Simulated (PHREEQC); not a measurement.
**Alkaline etch or developer**

A solution holds 0.056 mol NaOH, 3.6e-05 mol H4SiO4 and 0.023 mol K2CO3 per kg of water, at 45 °C. Closed to the air; pH follows from the charge balance.

Computed with PHREEQC (ion-association model, wateq4f.dat).

### Question
Give the saturation index SI = log(IAP/K) of Chalcedony (SiO2), Nahcolite (NaHCO3), SiO2(a) (SiO2), Natron (Na2CO3:10H2O), Quartz (SiO2), before anything precipitates. Which could form?

### Answer
Chalcedony -3.86; Nahcolite -5.24; SiO2(a) -4.64; Natron -4.66; Quartz -3.49. All of them are undersaturated. (pH 12.03.)

At this temperature some constants are extrapolated from 25 °C, and those without enthalpy data are left unchanged.

A positive SI says that a solid can form, not how fast.
